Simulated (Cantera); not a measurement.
Input: 1 mol CF₄, 0.044 mol HCl, equilibrated at 3227 °C and 0.130 bar.

These are equilibrium values from Cantera (NASA tables, ideal gas, pure condensed phases), not measurements of a reactor. Candidate condensed phases: C, C₆H₆, C₇H₈, C₈H₁₈; 118 gas species. Kinetics and transport are ignored.

Base state: F 0.796, CF 0.109, CF₂ 0.0292, C₃ 0.0265, C 0.0112, Cl 0.0107, HF 0.0102, C₂ 0.00605 (mole fractions); condensed: gas only.

Q: What changes in the equilibrium state with this change: temperature from 3227 °C to 2952 °C?

A: 
```
species   before     after
-------  -------  --------
F          0.796     0.730
CF₂       0.0292     0.122
CF         0.109     0.107
C₃        0.0265    0.0123
C         0.0112   0.00234
HF        0.0102    0.0119
Cl        0.0107    0.0120
CF₄      1.63e-6   7.98e-5
CF₃      5.64e-5  0.000626
```

Q: What changes in the equilibrium state with this change: HCl from 0.044 to 0.026 mol?

A: 
```
species    before     after
-------  --------  --------
F           0.796     0.804
CF          0.109     0.110
CF₂        0.0292    0.0297
Cl         0.0107   0.00636
HF         0.0102   0.00608
C₃         0.0265    0.0264
C          0.0112    0.0112
H        0.000465  0.000274
CF₃       5.64e-5   5.79e-5
C₂F₂      2.72e-5   2.77e-5
C₅       0.000426  0.000425
C₄       0.000151  0.000151
```
